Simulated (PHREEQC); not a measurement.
Spent oxide etchant

A solution holds 0.29 mol/kgw HF, 0.11 mol/kgw H2SiF6, 0.27 mol/kgw H3BO3 and 0.018 mol/kgw H2SO4, at 25 °C. Closed to the air; pH follows from the charge balance.

The numbers come from PHREEQC with the ion-association model, phreeqc.dat.

Q: Give the saturation index SI = log(IAP/K) of SiO2(a) (SiO2), Quartz (SiO2), Chalcedony (SiO2), before anything precipitates. Which could form?

A: SiO2(a) +1.30; Quartz +2.57; Chalcedony +2.14. Supersaturated: SiO2(a), Quartz, Chalcedony. (pH 0.64.)

SiF6-2 is the database's only silicon fluoride. Real BF4- forms and hydrolyses slowly; the run takes it at equilibrium.
